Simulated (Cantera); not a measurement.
Cantera with NASA thermochemical tables; ideal gases at 1 bar, condensed phases pure. Values are per mole of reaction as written; species without (g) are pure solids or liquids, kept so even where they would boil at 1 bar.

Fe + N(g) + 4 HCl(g) → FeCl3 + NH4Cl

```tsv
T (K)	ΔH° (kJ)	ΔS° (J/K)	ΔG° (kJ)	log10 K	condensed phases
300	(withheld)	(withheld)	(withheld)	(withheld)	Fe(α), FeCl3(s), NH4Cl(s)
423	(withheld)	(withheld)	(withheld)	(withheld)	Fe(α), FeCl3(s), NH4Cl(s)
473	-806.6	-664.9	-492.2	54.35	Fe(α), FeCl3(s), NH4Cl(s)
523	-804.6	-660.7	-459.0	45.84	Fe(α), FeCl3(s), NH4Cl(s)
573	-802.1	-656.2	-426.1	38.84	Fe(α), FeCl3(s), NH4Cl(s)
623	-755.8	-576.2	-396.8	33.27	Fe(α), FeCl3(l), NH4Cl(s)
673	-752.4	-571.0	-368.2	28.57	Fe(α), FeCl3(l), NH4Cl(s)
723	(withheld)	(withheld)	(withheld)	(withheld)	Fe(α), FeCl3(l), NH4Cl(s)
773	(withheld)	(withheld)	(withheld)	(withheld)	Fe(α), FeCl3(l), NH4Cl(s)
```

**Question.** Fill in the missing entries.

**Answer.** 
- 300, ΔH° (kJ): -817.4
- 300, ΔS° (J/K): -690.8
- 300, ΔG° (kJ): -610.1
- 300, log10 K: 106.23
- 423, ΔH° (kJ): -813.0
- 423, ΔS° (J/K): -679.0
- 423, ΔG° (kJ): -525.8
- 423, log10 K: 64.93
- 723, ΔH° (kJ): -748.8
- 723, ΔS° (J/K): -565.8
- 723, ΔG° (kJ): -339.7
- 723, log10 K: 24.55
- 773, ΔH° (kJ): -745.1
- 773, ΔS° (J/K): -560.8
- 773, ΔG° (kJ): -311.6
- 773, log10 K: 21.05
